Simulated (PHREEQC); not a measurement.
PHREEQC input (ion-association model, phreeqc.dat):

```
SOLUTION 1
  temp 90
  units mol/kgw
  pH 7 charge
  F 0.091
  N(-3) 0.00062
  Cl 6.9e-05
  Na 6.9e-05
END
```

Output (species under 1e-08 mol/kgw left out):

```
Initial solution 1.

-----------------------------Solution composition------------------------------

	Elements           Molality       Moles

	Cl                6.900e-05   6.900e-05
	F                 9.100e-02   9.100e-02
	N(-3)             6.200e-04   6.200e-04
	Na                6.900e-05   6.900e-05

----------------------------Description of solution----------------------------

                                       pH  =   2.367      Charge balance
                                       pe  =   4.000
    Specific Conductance (µS/cm,  90°C)  = 5056
                        Density (g/cm³)  =   0.96595
                               Volume (L)  =   1.03715
                        Activity of water  =   0.998
                 Ionic strength (mol/kgw)  =   5.346e-03
                       Mass of water (kg)  =   1.000e+00
                 Total alkalinity (eq/kg)  =  -9.038e-02
                       Temperature (°C)  =  90.00
                  Electrical balance (eq)  =  -4.445e-12
 Percent error, 100*(Cat-|An|)/(Cat+|An|)  =  -0.00
                               Iterations  =   9
                                  Total H  = 1.111053e+02
                                  Total O  = 5.550622e+01

----------------------------Distribution of species----------------------------

                                               Log       Log       Log    mole V
   Species          Molality    Activity  Molality  Activity     Gamma  cm³/mol

   H+              4.658e-03   4.297e-03    -2.332    -2.367    -0.035      0.00
   H2O             5.551e+01   9.984e-01     1.744    -0.001     0.000     18.66
Cl            6.900e-05
   Cl-             6.900e-05   6.305e-05    -4.161    -4.200    -0.039     16.90
F             9.100e-02
   HF              8.436e-02   8.446e-02    -1.074    -1.073     0.001     14.03
   F-              3.912e-03   3.573e-03    -2.408    -2.447    -0.039     -3.22
   HF2-            1.365e-03   1.248e-03    -2.865    -2.904    -0.039     22.02
   NaF             1.295e-07   1.296e-07    -6.888    -6.887     0.001      8.56
N(-3)         6.200e-04
   NH4+            6.200e-04   5.651e-04    -3.208    -3.248    -0.040     17.66
Na            6.900e-05
   Na+             6.887e-05   6.304e-05    -4.162    -4.200    -0.038      0.27
   NaF             1.295e-07   1.296e-07    -6.888    -6.887     0.001      8.56

------------------------------Saturation indices-------------------------------

  Phase               SI** log IAP   log K(363 K,   1 atm)

  H2(g)           -13.00    -16.11   -3.12  H2
  H2O(g)           -0.16     -0.00    0.16  H2O
  Halite          -10.01     -8.40    1.61  NaCl
  NH3(g)           -9.23     -8.50    0.73  NH3
  O2(g)           -39.82    -42.93   -3.11  O2

**For a gas, SI = log10(fugacity). Fugacity = pressure * phi / 1 atm.
  For ideal gases, phi = 1.
```

Precipitation was switched off in this run. Constants without temperature data keep their 25 °C values here. Rows of some solids may be left out of the saturation table. The pe isn't typed and stays at its default of 4, so the indices of metals, sulfur and redox gases mean little. The printed conductance leaves out ions that have no diffusion coefficient in the database. Solids whose constants lack an enthalpy keep their 25 °C log K in the table.
